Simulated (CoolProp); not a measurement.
A single-stage vapour-compression cycle with the fluid: evaporating at 292.15 K (dew point), condensing at 334.15 K (bubble point), superheat 0 K, subcooling 0 K, compressor efficiency 0.75, no pressure losses. The same conditions are run with several fluids, on thermodynamics alone (safety and materials aside).

The numbers come from the reference Helmholtz-energy equation of state of each fluid (c-C4F8 (RC318): Platzer 1990; cyclopropane: Polt 1992; sulfur dioxide: Gao 2016; R1336mzz(E): Akasaka 2023; R141b: Lemmon 2006; R1234yf: Lemmon 2022) in CoolProp. The equations of Platzer and Polt are older, rougher fits.

Rank c-C4F8 (RC318), cyclopropane, sulfur dioxide, R1336mzz(E), R141b, R1234yf by cooling COP, highest first.

R141b (4.53), sulfur dioxide (4.45), cyclopropane (4.25), R1336mzz(E) (3.94), R1234yf (3.55), c-C4F8 (RC318) (3.49)

| fluid | pressure ratio | discharge temperature (K) | refrigerating effect (kJ/kg) | volumetric capacity (kJ/m³) |
|---|---|---|---|---|
| c-C4F8 (RC318) | 3.35 | 334.2 | 58.3 | 1350 |
| cyclopropane | 2.80 | 355.1 | 311 | 3750 |
| sulfur dioxide | 3.54 | 402.2 | 303 | 2710 |
| R1336mzz(E) | 3.76 | 334.2 | 94.3 | 1060 |
| R141b | 4.05 | 346.6 | 179 | 556 |
| R1234yf | 2.92 | 336.8 | 88.2 | 2810 |

The compression ends wet for: c-C4F8 (RC318); R1336mzz(E).
